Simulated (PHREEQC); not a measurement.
PHREEQC input (ion-association model, wateq4f.dat):

```
SOLUTION 1
  temp 85
  units mmol/kgw
  pH 7 charge
  S(6) 4.4
  Zn 4.4
  Cl 0.96
END
```

Output (species under 1e-10 mol/kgw left out):

```
Initial solution 1.

-----------------------------Solution composition------------------------------

	Elements           Molality       Moles

	Cl                9.600e-04   9.600e-04
	S(6)              4.400e-03   4.400e-03
	Zn                4.400e-03   4.400e-03

----------------------------Description of solution----------------------------

                                       pH  =   3.319      Charge balance
                                       pe  =   4.000
                        Activity of water  =   1.000
                 Ionic strength (mol/kgw)  =   1.302e-02
                       Mass of water (kg)  =   1.000e+00
                 Total alkalinity (eq/kg)  =  -9.600e-04
                       Temperature (°C)  =  85.00
                  Electrical balance (eq)  =  -4.034e-14
 Percent error, 100*(Cat-|An|)/(Cat+|An|)  =  -0.00
                               Iterations  =   6
                                  Total H  = 1.110134e+02
                                  Total O  = 5.552382e+01

----------------------------Distribution of species----------------------------

                                               Log       Log       Log    mole V
   Species          Molality    Activity  Molality  Activity     Gamma  cm³/mol

   H+              5.368e-04   4.796e-04    -3.270    -3.319    -0.049      0.00
   OH-             7.212e-10   6.309e-10    -9.142    -9.200    -0.058     (0)
   H2O             5.551e+01   9.998e-01     1.744    -0.000     0.000     18.60
Cl            9.600e-04
   Cl-             9.163e-04   8.019e-04    -3.038    -3.096    -0.058     (0)
   ZnCl+           4.361e-05   3.823e-05    -4.360    -4.418    -0.057     (0)
   ZnCl2           3.913e-08   3.925e-08    -7.408    -7.406     0.001     (0)
   ZnOHCl          1.080e-10   1.084e-10    -9.966    -9.965     0.001     (0)
S(6)          4.400e-03
   SO4-2           2.808e-03   1.686e-03    -2.552    -2.773    -0.222     (0)
   ZnSO4           1.133e-03   1.136e-03    -2.946    -2.944     0.001     (0)
   HSO4-           4.234e-04   3.720e-04    -3.373    -3.429    -0.056     (0)
   Zn(SO4)2-2      1.791e-05   1.060e-05    -4.747    -4.975    -0.228     (0)
Zn            4.400e-03
   Zn+2            3.205e-03   1.958e-03    -2.494    -2.708    -0.214     (0)
   ZnSO4           1.133e-03   1.136e-03    -2.946    -2.944     0.001     (0)
   ZnCl+           4.361e-05   3.823e-05    -4.360    -4.418    -0.057     (0)
   Zn(SO4)2-2      1.791e-05   1.060e-05    -4.747    -4.975    -0.228     (0)
   ZnOH+           2.255e-07   1.978e-07    -6.647    -6.704    -0.057     (0)
   ZnCl2           3.913e-08   3.925e-08    -7.408    -7.406     0.001     (0)
   ZnOHCl          1.080e-10   1.084e-10    -9.966    -9.965     0.001     (0)

------------------------------Saturation indices-------------------------------

  Phase               SI** log IAP   log K(358 K,   1 atm)

  Bianchite        -3.70     -5.48   -1.78  ZnSO4:6H2O
  Goslarite        -3.93     -5.48   -1.55  ZnSO4:7H2O
  H2(g)           -14.64    -18.00   -3.37  H2
  H2O(g)           -0.22     -0.00    0.22  H2O
  O2(g)           -37.14    -40.25   -3.11  O2
  Zincite(c)       -4.53      3.93    8.46  ZnO
  Zincosite        -6.13     -5.48    0.65  ZnSO4
  Zn(OH)2-a        -8.52      3.93   12.45  Zn(OH)2
  Zn(OH)2-b        -7.82      3.93   11.75  Zn(OH)2
  Zn(OH)2-c        -8.27      3.93   12.20  Zn(OH)2
  Zn(OH)2-e        -7.57      3.93   11.50  Zn(OH)2
  Zn(OH)2-g        -7.78      3.93   11.71  Zn(OH)2
  Zn2(OH)2SO4      -9.05     -1.55    7.50  Zn2(OH)2SO4
  Zn2(OH)3Cl      -13.76      1.44   15.20  Zn2(OH)3Cl
  Zn3O(SO4)2      -18.44     -7.03   11.41  ZnO:2ZnSO4
  Zn4(OH)6SO4     -22.09      6.31   28.40  Zn4(OH)6SO4
  Zn5(OH)8Cl2     -31.68      6.82   38.50  Zn5(OH)8Cl2
  ZnCl2           -13.78     -8.90    4.88  ZnCl2
  ZnMetal         -31.95    -10.71   21.24  Zn
  ZnO(a)           -7.38      3.93   11.31  ZnO
  ZnSO4:H2O        -3.61     -5.48   -1.88  ZnSO4:H2O

**For a gas, SI = log10(fugacity). Fugacity = pressure * phi / 1 atm.
  For ideal gases, phi = 1.
```

This is a speciation only: nothing precipitates in the calculation. Away from 25 °C the constants follow the database's enthalpies or fits; those with neither stay at their 25 °C values. Rows of some solids may be left out of the saturation table. The pe isn't typed and stays at its default of 4, so the indices of metals, sulfur and redox gases mean little. Solids whose constants lack an enthalpy keep their 25 °C log K in the table.
